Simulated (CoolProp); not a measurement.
The fluid at 290.05 K and 0.0203 MPa flows at 1.7 m/s in a round tube of 10 mm bore and 45 µm roughness, fully developed (64/Re and Nu = 3.66 if laminar; Colebrook and Gnielinski if turbulent). The same conditions are run with several fluids, on thermodynamics alone (safety and materials aside).

Model: reference Helmholtz-energy equation of state of each fluid (n-pentane: Thol 2019; R1234ze(E): Thol 2016; R236FA: Pan 2012; R124: de Vries 1995), in CoolProp.

| fluid | Reynolds number | Darcy friction factor | pressure drop (Pa/m) | heat-transfer coefficient (W/(m² K)) | mass flow (kg/h) |
|---|---|---|---|---|---|
| n-pentane | 1590 | 0.0402 | 3.57 | ___ | ___ |
| R1234ze(E) | ___ | ___ | 6.53 | 4.82 | ___ |
| R236FA | 2050 | 0.0313 | 5.82 | 4.38 | ___ |
| R124 | 1570 | 0.0408 | 6.82 | 4.59 | ___ |

Task: Some entries are withheld; supply them.

Result: 
- n-pentane, heat-transfer coefficient (W/(m² K)): 5.01
- n-pentane, mass flow (kg/h): 0.295
- R1234ze(E), Reynolds number: 1370
- R1234ze(E), Darcy friction factor: 0.0468
- R1234ze(E), mass flow (kg/h): 0.464
- R236FA, mass flow (kg/h): 0.620
- R124, mass flow (kg/h): 0.555

Transport values come from each fluid's own correlations; those of n-pentane, R1234ze(E), R236FA, R124 are estimates that may be off by 10 % or more.
